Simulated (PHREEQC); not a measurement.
Part of a PHREEQC output (ion-association model, phreeqc.dat) (species under 1e-09 mol/kgw left out):

```
Initial solution 1.

-----------------------------Solution composition------------------------------

	Elements           Molality       Moles

	Br                5.600e-03   5.600e-03
	Cl                8.464e-01   8.464e-01
	Mg                4.200e-01   4.200e-01
	Na                6.400e-03   6.400e-03
	Zn                2.800e-03   2.800e-03

----------------------------Description of solution----------------------------

                                       pH  =   5.701      Charge balance
                                       pe  =   4.000
    Specific Conductance (µS/cm,  40°C)  = 73813
                        Density (g/cm³)  =   1.02482
                               Volume (L)  =   1.01578
                        Activity of water  =   0.978
                 Ionic strength (mol/kgw)  =   1.271e+00
                       Mass of water (kg)  =   1.000e+00
                 Total alkalinity (eq/kg)  =  -2.208e-17
                       Temperature (°C)  =  40.00
                  Electrical balance (eq)  =   1.414e-16
 Percent error, 100*(Cat-|An|)/(Cat+|An|)  =   0.00
                               Iterations  =   6
                                  Total H  = 1.110124e+02
                                  Total O  = 5.550622e+01

----------------------------Distribution of species----------------------------

                                               Log       Log       Log    mole V
   Species          Molality    Activity  Molality  Activity     Gamma  cm³/mol

   H+              2.722e-06   1.992e-06    -5.565    -5.701    -0.136      0.00
   OH-             2.594e-08   1.438e-08    -7.586    -7.842    -0.256     -1.21
   H2O             5.551e+01   9.783e-01     1.744    -0.010     0.000     18.16
Br            5.600e-03
   Br-             5.600e-03   2.947e-03    -2.252    -2.531    -0.279     26.01
   ZnBr+           1.721e-07   1.439e-07    -6.764    -6.842    -0.078     (0)
Cl            8.464e-01
   Cl-             8.432e-01   4.973e-01    -0.074    -0.303    -0.229     19.36
   ZnCl+           8.050e-04   4.664e-04    -3.094    -3.331    -0.237     -6.80
   ZnCl4-2         2.915e-04   4.363e-05    -3.535    -4.360    -0.825    156.34
   ZnCl3-          2.698e-04   1.563e-04    -3.569    -3.806    -0.237      9.37
   ZnCl2           1.919e-04   2.572e-04    -3.717    -3.590     0.127     77.90
   ZnOHCl          1.120e-06   1.501e-06    -5.951    -5.824     0.127     (0)
Mg            4.200e-01
   Mg+2            4.200e-01   1.268e-01    -0.377    -0.897    -0.520    -20.40
   MgOH+           1.221e-06   8.210e-07    -5.913    -6.086    -0.173     (0)
Na            6.400e-03
   Na+             6.400e-03   4.744e-03    -2.194    -2.324    -0.130      0.33
Zn            2.800e-03
   Zn+2            1.240e-03   1.856e-04    -2.907    -3.731    -0.825    -24.37
   ZnCl+           8.050e-04   4.664e-04    -3.094    -3.331    -0.237     -6.80
   ZnCl4-2         2.915e-04   4.363e-05    -3.535    -4.360    -0.825    156.34
   ZnCl3-          2.698e-04   1.563e-04    -3.569    -3.806    -0.237      9.37
   ZnCl2           1.919e-04   2.572e-04    -3.717    -3.590     0.127     77.90
   ZnOHCl          1.120e-06   1.501e-06    -5.951    -5.824     0.127     (0)
   ZnOH+           3.533e-07   2.953e-07    -6.452    -6.530    -0.078     (0)
   ZnBr+           1.721e-07   1.439e-07    -6.764    -6.842    -0.078     (0)

------------------------------Saturation indices-------------------------------

  Phase               SI** log IAP   log K(313 K,   1 atm)

  H2(g)           -19.49    -22.61   -3.13  H2
  H2O(g)           -1.15     -0.01    1.14  H2O
  Halite           -4.21     -2.63    1.58  NaCl
  O2(g)           -39.58    -42.56   -2.98  O2
  Zn(OH)2(e)       -3.85      7.65   11.50  Zn(OH)2

**For a gas, SI = log10(fugacity). Fugacity = pressure * phi / 1 atm.
  For ideal gases, phi = 1.
```

Problem. What share of the Zn does its main species hold, and what mean charge does dissolved Zn carry?

Solution. Zn+2 holds 44 % of the Zn; over all its species the charge per Zn is 0.87.

This is a speciation only: nothing precipitates in the calculation. Caution: at this ionic strength the ion-association model is outside its range; a Pitzer model would be the better tool where its parameters exist. Species that the database lacks are ignored. At this temperature some constants are extrapolated from 25 °C, and those without enthalpy data are left unchanged. Rows of some solids may be left out of the saturation table. The pe isn't typed and stays at its default of 4, so the indices of metals, sulfur and redox gases mean little. Solids whose constants lack an enthalpy keep their 25 °C log K in the table.
